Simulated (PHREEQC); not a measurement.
PHREEQC input (ion-association model, phreeqc.dat):

```
SOLUTION 1
  temp 25
  units mmol/kgw
  pH 7 charge
  S(6) 45
  Na 36
END
USE solution 1
INCREMENTAL_REACTIONS true
KINETICS 1
  Pyrite
    -m0 0.64
    -parms 0.6 0.67 0.5 -0.11
  -steps 100 58 93 147 233 369 580 930 1470 2330 3690 5800 9300 14700 23300 36900
  -cvode true
EQUILIBRIUM_PHASES 1
  O2(g) -0.68 10
SELECTED_OUTPUT 1
  -reset false
  -pH true
  -pe true
  -ionic_strength true
  -water true
  -kinetic_reactants Pyrite
  -totals Fe Na S Fe(2) Fe(3) S(-2) S(6)
  -molalities H+ Na+ Fe+2 SO4-2 OH- O2 HSO4- S-2 HS- H2S
    NaOH NaSO4- FeOH+ Fe(OH)3- FeSO4 FeHSO4+ Fe(HS)2 Fe(HS)3- Fe+3 FeOH+2
    Fe(OH)2+ Fe(OH)3 Fe(OH)4- Fe(OH)2 Fe2(OH)2+4 Fe3(OH)4+5 FeSO4+ FeHSO4+2 Fe(SO4)2-
  -saturation_indices Pyrite Goethite
PRINT
  -reset false
END
```

Selected output (columns that matter, 16 of 16 rows; time (s) added in front):

```
time (s)	pH	mu	Fe	S	m_H+	m_SO4-2	m_HSO4-	m_NaSO4-	m_Fe+3	m_FeSO4+	si_Pyrite	si_Goethite	k_Pyrite	dk_Pyrite
100	1.6015	0.084471	3.9185e-08	0.045	0.030079	0.019736	0.023921	0.0013439	1.399e-09	2.8783e-08	-226	-3.769	0.64	-3.9185e-08
158	1.6015	0.084471	6.1913e-08	0.045	0.030079	0.019736	0.023921	0.0013439	2.2105e-09	4.5478e-08	-225.8	-3.5703	0.64	-2.2728e-08
251	1.6015	0.084471	9.8355e-08	0.045	0.030079	0.019736	0.023921	0.0013439	3.5116e-09	7.2246e-08	-225.6	-3.3693	0.64	-3.6442e-08
398	1.6015	0.084472	1.5596e-07	0.045	0.03008	0.019736	0.023921	0.0013439	5.5681e-09	1.1456e-07	-225.4	-3.1691	0.64	-5.7603e-08
631	1.6015	0.084472	2.4726e-07	0.045	0.03008	0.019736	0.023921	0.0013439	8.8279e-09	1.8162e-07	-225.2	-2.9689	0.64	-9.1302e-08
1000	1.6015	0.084472	3.9185e-07	0.045001	0.03008	0.019736	0.023921	0.0013439	1.399e-08	2.8783e-07	-225	-2.769	0.64	-1.4459e-07
1580	1.6015	0.084472	6.1913e-07	0.045001	0.03008	0.019736	0.023921	0.0013439	2.2105e-08	4.5478e-07	-224.8	-2.5703	0.64	-2.2728e-07
2510	1.6015	0.084473	9.8355e-07	0.045002	0.03008	0.019736	0.023921	0.0013439	3.5115e-08	7.2246e-07	-224.6	-2.3693	0.64	-3.6442e-07
3980	1.6015	0.084474	1.5596e-06	0.045003	0.03008	0.019736	0.023921	0.0013439	5.5681e-08	1.1456e-06	-224.4	-2.1691	0.64	-5.7602e-07
6310	1.6015	0.084476	2.4726e-06	0.045005	0.03008	0.019736	0.023922	0.0013439	8.8278e-08	1.8162e-06	-224.2	-1.969	0.64	-9.1302e-07
10000	1.6014	0.084479	3.9185e-06	0.045008	0.030081	0.019737	0.023923	0.0013439	1.399e-07	2.8783e-06	-224	-1.7691	0.64	-1.4459e-06
15800	1.6014	0.084483	6.1912e-06	0.045012	0.030082	0.019738	0.023924	0.001344	2.2104e-07	4.5477e-06	-223.8	-1.5704	0.63999	-2.2727e-06
25100	1.6014	0.08449	9.8354e-06	0.04502	0.030083	0.019739	0.023926	0.001344	3.5114e-07	7.2243e-06	-223.6	-1.3695	0.63999	-3.6442e-06
39800	1.6014	0.084502	1.5595e-05	0.045031	0.030085	0.019741	0.023929	0.0013441	5.5676e-07	1.1455e-05	-223.4	-1.1694	0.63998	-5.7601e-06
63100	1.6013	0.08452	2.4725e-05	0.045049	0.030088	0.019744	0.023934	0.0013442	8.8266e-07	1.8161e-05	-223.2	-0.9695	0.63998	-9.1297e-06
100000	1.6013	0.084548	3.9183e-05	0.045078	0.030093	0.019749	0.023942	0.0013444	1.3987e-06	2.8779e-05	-223	-0.7698	0.63996	-1.4458e-05
```

Complexes and solids missing from the database can't appear.
